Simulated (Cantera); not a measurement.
Input (Python, Cantera) and output of one run.

```python
import numpy as np
import cantera as ct

gas_names = """
    C CH CH2 CH3 CH2OH CH3O CH4 CH3OH CO CO2 COOH C2 C2H CHCO,ketyl C2H2,acetylene C2H2,vinylidene
    CH2CO,ketene C2H3,vinyl CH3CO,acetyl C2H4 C2H4O,ethylen CH3CHO,ethanal CH3COOH (HCOOH)2 C2H5 C2H6
    CH3OCH3 C2H5OH C2O C3 C3H3,propargyl C3H4,allene C3H4,propyne C3H4,cyclo- C3H5,allyl C3H6,propylene
    C3H6,cyclo- C3H6O C3H7,n-propyl C3H7,i-propyl C3H8 C3H8O,1propanol C3H8O,2propanol C3O2 C4 C4H2
    C4H4,1,3-cyclo- C4H6,butadiene C4H6,2-butyne C4H6,cyclo- C4H8,1-butene C4H8,cis2-buten
    C4H8,tr2-butene C4H8,isobutene C4H8,cyclo- (CH3COOH)2 C4H9,n-butyl C4H9,i-butyl C4H9,s-butyl
    C4H9,t-butyl C4H10,isobutane C4H10,n-butane C5 C5H6,1,3cyclo- C5H8,cyclo- C5H10,1-pentene
    C5H10,cyclo- C5H11,pentyl C5H11,t-pentyl C5H12,n-pentane C5H12,i-pentane CH3C(CH3)2CH3 C6H2
    C6H5,phenyl C6H5O,phenoxy C6H6 C6H5OH,phenol C6H10,cyclo- C6H12,1-hexene C6H12,cyclo- C6H13,n-hexyl
    C7H7,benzyl C7H8 C7H8O,cresol C7H14,1-heptene C7H15,n-heptyl C7H16,n-heptane C8H8,styrene
    C8H10,ethylbenz C8H16,1-octene C8H17,n-octyl C8H18,isooctane C8H18,n-octane C9H19,n-nonyl
    C10H8,naphthale C10H21,n-decyl C12H9,o-bipheny C12H10,bipheny H HCO HO2 H2 HCHO,formaldehy HCOOH H2O
    H2O2 O OH O2 O3 Si SiC SiC2 SiC4H12 SiH SiH2 SiH3 SiH4 SiO SiO2 Si2 Si2C Si3
""".split()
cond_names = """
    C(gr) C6H6(L) C7H8(L) C8H18(L),n-octa H2O(s) H2O(L) Si(cr) Si(L) SiC(b) SiO2(Lqz) SiO2(hqz) SiO2(L)
""".split()


def load(file, names, dense=False):
    # The tables refer to 1 bar. Condensed volumes are neglected.
    table = {s.name: s for s in ct.Species.list_from_file(file)}
    out = []
    for n in names:
        d = dict(table[n].input_data)
        d["thermo"] = dict(d["thermo"], **{"reference-pressure": 1e5})
        if dense:
            d["equation-of-state"] = {"model": "constant-volume", "density": "1e6 g/cm^3"}
        out.append(ct.Species.from_dict(d))
    return out


gas = ct.Solution(thermo="ideal-gas", species=load("nasa_gas.yaml", gas_names))
cond = {s.name: ct.Solution(thermo="fixed-stoichiometry", species=[s], name=s.name)
        for s in load("nasa_condensed.yaml", cond_names, dense=True)}
atoms = {
    'Si': {'Si': 1},
    'CO2': {'C': 1, 'O': 2},
    'H2': {'H': 2},
}
top_T = {'C(gr)': 4500, 'SiC(b)': 3050}  # K; cautious upper limits of use, not melting points


def equilibrate(T, P, feed):
    n = {}
    for name, mol in feed.items():
        for a, k in atoms[name].items():
            n[a] = n.get(a, 0.0) + k * mol
    gas.TPX = T, P, n
    mass = sum(n.values()) * gas.mean_molecular_weight
    gas.equilibrate("TP")
    valid = [c for c in cond.values() if c.min_temp <= T <= top_T.get(c.name, c.max_temp)]
    mix = ct.Mixture([(gas, mass / gas.mean_molecular_weight)] + [(c, 0.0) for c in valid])
    mix.T, mix.P = T, P
    mix.equilibrate("TP", solver="vcs", rtol=1e-11, max_steps=5000)
    return mix


results = []
P = 30  # Pa
for T in [1473, 1523, 1573, 1623, 1673, 1723, 1773, 1823, 1873, 1923, 1973, 2023, 2073, 2123]:
    for m in [0.59, 0.69, 0.8, 0.94, 1.1, 1.3, 1.5, 1.8, 2.1, 2.4, 2.9, 3.4, 3.9]:
        feed = {'Si': 1, 'CO2': m, 'H2': 2.4}  # mol
        mix = equilibrate(T, P, feed)
        results.append((T, P, feed, dict(zip(mix.species_names, mix.species_moles))))

for T, P, feed, n in results:
    print(f"{T:7g} {feed['CO2']:10.4g}  " + (" + ".join(c for c in cond_names if n.get(c, 0) > 1e-12) or "gas only"))
```

Result:

```
   1473       0.59  SiC(b)
   1473       0.69  SiC(b)
   1473        0.8  SiC(b)
   1473       0.94  SiC(b)
   1473        1.1  SiO2(hqz)
   1473        1.3  SiO2(hqz)
   1473        1.5  SiO2(hqz)
   1473        1.8  SiO2(hqz)
   1473        2.1  SiO2(hqz)
   1473        2.4  SiO2(hqz)
   1473        2.9  SiO2(hqz)
   1473        3.4  SiO2(hqz)
   1473        3.9  SiO2(hqz)
   1523       0.59  SiC(b)
   1523       0.69  SiC(b)
   1523        0.8  SiC(b)
   1523       0.94  SiC(b)
   1523        1.1  SiO2(hqz)
   1523        1.3  SiO2(hqz)
   1523        1.5  SiO2(hqz)
   1523        1.8  SiO2(hqz)
   1523        2.1  SiO2(hqz)
   1523        2.4  SiO2(hqz)
   1523        2.9  SiO2(hqz)
   1523        3.4  SiO2(hqz)
   1523        3.9  SiO2(hqz)
   1573       0.59  SiC(b)
   1573       0.69  SiC(b)
   1573        0.8  SiC(b)
   1573       0.94  SiC(b)
   1573        1.1  SiO2(hqz)
   1573        1.3  SiO2(hqz)
   1573        1.5  SiO2(hqz)
   1573        1.8  SiO2(hqz)
   1573        2.1  SiO2(hqz)
   1573        2.4  SiO2(hqz)
   1573        2.9  SiO2(hqz)
   1573        3.4  SiO2(hqz)
   1573        3.9  SiO2(hqz)
   1623       0.59  SiC(b)
   1623       0.69  SiC(b)
   1623        0.8  SiC(b)
   1623       0.94  SiC(b)
   1623        1.1  SiO2(hqz)
   1623        1.3  SiO2(hqz)
   1623        1.5  SiO2(hqz)
   1623        1.8  SiO2(hqz)
   1623        2.1  SiO2(hqz)
   1623        2.4  SiO2(hqz)
   1623        2.9  SiO2(hqz)
   1623        3.4  SiO2(hqz)
   1623        3.9  SiO2(hqz)
   1673       0.59  SiC(b)
   1673       0.69  SiC(b)
   1673        0.8  SiC(b)
   1673       0.94  SiC(b)
   1673        1.1  SiO2(hqz)
   1673        1.3  SiO2(hqz)
   1673        1.5  SiO2(hqz)
   1673        1.8  SiO2(hqz)
   1673        2.1  SiO2(hqz)
   1673        2.4  SiO2(hqz)
   1673        2.9  SiO2(hqz)
   1673        3.4  SiO2(hqz)
   1673        3.9  SiO2(hqz)
   1723       0.59  SiC(b)
   1723       0.69  SiC(b)
   1723        0.8  SiC(b)
   1723       0.94  SiC(b)
   1723        1.1  SiO2(L)
   1723        1.3  SiO2(L)
   1723        1.5  SiO2(L)
   1723        1.8  SiO2(L)
   1723        2.1  SiO2(L)
   1723        2.4  SiO2(L)
   1723        2.9  SiO2(L)
   1723        3.4  SiO2(L)
   1723        3.9  SiO2(L)
   1773       0.59  SiC(b)
   1773       0.69  SiC(b)
   1773        0.8  SiC(b)
   1773       0.94  SiC(b)
   1773        1.1  SiO2(L)
   1773        1.3  SiO2(L)
   1773        1.5  SiO2(L)
   1773        1.8  SiO2(L)
   1773        2.1  SiO2(L)
   1773        2.4  SiO2(L)
   1773        2.9  SiO2(L)
   1773        3.4  SiO2(L)
   1773        3.9  SiO2(L)
   1823       0.59  SiC(b)
   1823       0.69  SiC(b)
   1823        0.8  SiC(b)
   1823       0.94  SiC(b)
   1823        1.1  gas only
   1823        1.3  SiO2(L)
   1823        1.5  SiO2(L)
   1823        1.8  SiO2(L)
   1823        2.1  SiO2(L)
   1823        2.4  SiO2(L)
   1823        2.9  SiO2(L)
   1823        3.4  SiO2(L)
   1823        3.9  SiO2(L)
   1873       0.59  SiC(b)
   1873       0.69  SiC(b)
   1873        0.8  SiC(b)
   1873       0.94  SiC(b)
   1873        1.1  gas only
   1873        1.3  gas only
   1873        1.5  SiO2(L)
   1873        1.8  SiO2(L)
   1873        2.1  SiO2(L)
   1873        2.4  SiO2(L)
   1873        2.9  SiO2(L)
   1873        3.4  SiO2(L)
   1873        3.9  SiO2(L)
   1923       0.59  SiC(b)
   1923       0.69  SiC(b)
   1923        0.8  SiC(b)
   1923       0.94  gas only
   1923        1.1  gas only
   1923        1.3  gas only
   1923        1.5  gas only
   1923        1.8  SiO2(L)
   1923        2.1  SiO2(L)
   1923        2.4  SiO2(L)
   1923        2.9  SiO2(L)
   1923        3.4  SiO2(L)
   1923        3.9  SiO2(L)
   1973       0.59  SiC(b)
   1973       0.69  SiC(b)
   1973        0.8  gas only
   1973       0.94  gas only
   1973        1.1  gas only
   1973        1.3  gas only
   1973        1.5  gas only
   1973        1.8  gas only
   1973        2.1  gas only
   1973        2.4  gas only
   1973        2.9  SiO2(L)
   1973        3.4  SiO2(L)
   1973        3.9  SiO2(L)
   2023       0.59  gas only
   2023       0.69  gas only
   2023        0.8  gas only
   2023       0.94  gas only
   2023        1.1  gas only
   2023        1.3  gas only
   2023        1.5  gas only
   2023        1.8  gas only
   2023        2.1  gas only
   2023        2.4  gas only
   2023        2.9  gas only
   2023        3.4  gas only
   2023        3.9  gas only
   2073       0.59  gas only
   2073       0.69  gas only
   2073        0.8  gas only
   2073       0.94  gas only
   2073        1.1  gas only
   2073        1.3  gas only
   2073        1.5  gas only
   2073        1.8  gas only
   2073        2.1  gas only
   2073        2.4  gas only
   2073        2.9  gas only
   2073        3.4  gas only
   2073        3.9  gas only
   2123       0.59  gas only
   2123       0.69  gas only
   2123        0.8  gas only
   2123       0.94  gas only
   2123        1.1  gas only
   2123        1.3  gas only
   2123        1.5  gas only
   2123        1.8  gas only
   2123        2.1  gas only
   2123        2.4  gas only
   2123        2.9  gas only
   2123        3.4  gas only
   2123        3.9  gas only
```

These are equilibrium values from Cantera (NASA tables, ideal gas, pure condensed phases), not measurements of a reactor. The tables hold silica as quartz up to 1696 K and as liquid above; real silica turns to tridymite and cristobalite and melts near 1996 K.
